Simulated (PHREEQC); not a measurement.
PHREEQC input (Pitzer model, pitzer.dat):

```
SOLUTION 1
  temp 20
  units mol/kgw
  pH 7 charge
  S(6) 0.63
  Mg 0.63
  C(4) 0.023
  Na 0.023
END
```

Output:

```
Initial solution 1.

-----------------------------Solution composition------------------------------

	Elements           Molality       Moles

	C(4)              2.300e-02   2.300e-02
	Mg                6.300e-01   6.300e-01
	Na                2.300e-02   2.300e-02
	S(6)              6.300e-01   6.300e-01

----------------------------Description of solution----------------------------

                                       pH  =   7.218      Charge balance
                                       pe  =   4.000
    Specific Conductance (µS/cm,  20°C)  = 37086
                        Density (g/cm³)  =   1.07344
                               Volume (L)  =   1.00401
                        Activity of water  =   0.988
                 Ionic strength (mol/kgw)  =   2.542e+00
                       Mass of water (kg)  =   1.000e+00
                 Total alkalinity (eq/kg)  =   2.300e-02
                       Total CO2 (mol/kg)  =   2.300e-02
                       Temperature (°C)  =  20.00
                  Electrical balance (eq)  =   6.192e-09
 Percent error, 100*(Cat-|An|)/(Cat+|An|)  =   0.00
                               Iterations  =  16
                         Gamma iterations  =   5
                      Osmotic coefficient  =   0.53364
                         Density of water  =   0.99820
                                  Total H  = 1.110337e+02
                                  Total O  = 5.809433e+01

----------------------------Distribution of species----------------------------

                                                    MacInnes  MacInnes
                                MacInnes       Log       Log       Log    mole V
   Species          Molality    Activity  Molality  Activity     Gamma  cm³/mol

   OH-             4.556e-07   1.117e-07    -6.341    -6.952    -0.610     -0.15
   H+              1.053e-07   6.051e-08    -6.978    -7.218    -0.241      0.00
   H2O             5.551e+01   9.875e-01     1.744    -0.005     0.000     18.05
C(4)          2.300e-02
   HCO3-           2.122e-02   8.574e-03    -1.673    -2.067    -0.394     30.27
   CO2             8.897e-04   1.236e-03    -3.051    -2.908     0.143     34.19
   CO3-2           4.971e-04   5.826e-06    -3.304    -5.235    -1.931      3.18
   MgCO3           3.895e-04   3.895e-04    -3.409    -3.409     0.000    -17.08
Mg            6.300e-01
   Mg+2            6.296e-01   8.471e-02    -0.201    -1.072    -0.871    -19.23
   MgCO3           3.895e-04   3.895e-04    -3.409    -3.409     0.000    -17.08
   MgOH+           2.898e-06   1.377e-06    -5.538    -5.861    -0.323     (0)
Na            2.300e-02
   Na+             2.300e-02   1.470e-02    -1.638    -1.833    -0.194      0.15
S(6)          6.300e-01
   SO4-2           6.300e-01   2.276e-02    -0.201    -1.643    -1.442     21.67
   HSO4-           1.802e-07   1.143e-07    -6.744    -6.942    -0.198     41.14

------------------------------Saturation indices-------------------------------

  Phase               SI** log IAP   log K(293 K,   1 atm)

  Brucite          -4.04    -14.98  -10.94  Mg(OH)2
  Burkeite        -18.74    -19.52   -0.77  Na6CO3(SO4)2
  CO2(g)           -1.50     -2.91   -1.41  CO2
  Epsomite         -0.87     -2.75   -1.89  MgSO4:7H2O
  H2O(g)           -1.64     -0.01    1.63  H2O
  Hexahydrite      -1.19     -2.75   -1.55  MgSO4:6H2O
  Kieserite        -2.54     -2.72   -0.18  MgSO4:H2O
  Leonhardite      -1.85     -2.74   -0.89  MgSO4:4H2O
  Magnesite         1.51     -6.31   -7.82  MgCO3
  Mirabilite       -3.90     -5.36   -1.46  Na2SO4:10H2O
  Nahcolite        -3.54    -14.29  -10.74  NaHCO3
  Natron           -8.13     -8.95   -0.82  Na2CO3:10H2O
  Pentahydrite     -1.46     -2.74   -1.28  MgSO4:5H2O
  Thenardite       -5.03     -5.31   -0.28  Na2SO4
  Trona           -11.81    -23.20  -11.38  Na3H(CO3)2:2H2O

**For a gas, SI = log10(fugacity). Fugacity = pressure * phi / 1 atm.
  For ideal gases, phi = 1.
```

Precipitation was switched off in this run. Saturation is exceeded, for instance for Magnesite (slow to form); the values hold only as long as no solid forms. In brines, pH and single-ion activities rest on the MacInnes convention. Rows of some solids may be left out of the saturation table. The pe isn't typed and stays at its default of 4, so the indices of metals, sulfur and redox gases mean little.
